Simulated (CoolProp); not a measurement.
CHF3 (R23) at 334.82 K and 0.152 MPa is throttled through a valve to 0.0123 MPa with no heat exchange. Each further row changes one setting.

The numbers come from the reference Helmholtz-energy equation of state, Penoncello 2003 in CoolProp.

```
case                         temperature change (K)  final density (kg/m³)
---------------------------  ----------------------  ---------------------
as stated                                         ?                      ?
outlet pressure 0.00369 MPa                    -1.4                      ?
outlet pressure 0.016 MPa                         ?                      ?
```

### Question
What belongs in the gaps?

### Answer

- as stated, temperature change (K): -1.3
- as stated, final density (kg/m³): 0.311
- outlet pressure 0.00369 MPa, final density (kg/m³): 0.0932
- outlet pressure 0.016 MPa, temperature change (K): -1.2
- outlet pressure 0.016 MPa, final density (kg/m³): 0.404
